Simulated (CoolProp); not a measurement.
The fluid at 347.12 K and 2.43 MPa is throttled through a valve to 0.199 MPa with no heat exchange. The same conditions are run with several fluids, on thermodynamics alone (safety and materials aside).

Values from CoolProp's reference Helmholtz-energy equation of state of each fluid (C2F6 (R116): Lemmon 2006; R410A: Lemmon 2003; ethylene: Smukala 2000; methane: Setzmann 1991; R1123: Akasaka 2020). Blends and air are pseudo-pure fits.

**Question.** Rank C2F6 (R116), R410A, ethylene, methane, R1123 by temperature change (K), highest first.

**Answer.** methane (-7.0), C2F6 (R116) (-14.1), ethylene (-16.7), R1123 (-22.7), R410A (-32.1)

```
fluid        final density (kg/m³)
-----------  ---------------------
C2F6 (R116)                   10.1
R410A                         5.63
ethylene                      2.05
methane                       1.13
R1123                         6.15
```
